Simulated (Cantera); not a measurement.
A perfectly stirred reactor is fed with C2H6 : O2 : N2 = 1 : 6.14 : 23.1 (molar parts), at 3750 Torr; it is adiabatic with a 448 K inlet, and is followed from long to short residence time, starting on the burning branch (τ in s: 0.32, 0.11, 0.035, 0.011, 0.0038, 0.0012, 0.00041, 0.00013, 4.4e-05, 1.5e-05).

Detailed kinetics in Cantera: GRI-Mech 3.0 (53 species, 325 reactions).

Problem. Predict: blow-out, bracketed by the residence times tried; x(C2H6) at τ = 0.320 s; x(O2) at τ = 0.320 s; x(CH4) at τ = 0.320 s; x(CH3) at τ = 0.320 s; x(C2H6) at τ = 1.20 ms; x(O2) at τ = 1.20 ms; x(CH4) at τ = 1.20 ms; x(CH3) at τ = 1.20 ms; x(C2H) at τ = 1.20 ms.

Solution. 
```json
{
  "blow_out_bracketed_by_the_residence_times_tried": "burning at 0.410 ms, out at 0.130 ms",
  "x(C2H6) at τ = 0.320 s": "3.15e-7",
  "x(O2) at τ = 0.320 s": "0.0858",
  "x(CH4) at τ = 0.320 s": "9.98e-8",
  "x(CH3) at τ = 0.320 s": "1.22e-7",
  "x(C2H6) at τ = 1.20 ms": "1.94e-5",
  "x(O2) at τ = 1.20 ms": "0.0870",
  "x(CH4) at τ = 1.20 ms": "1.81e-6",
  "x(CH3) at τ = 1.20 ms": "6.67e-6",
  "x(C2H) at τ = 1.20 ms": "9.11e-9"
}
```
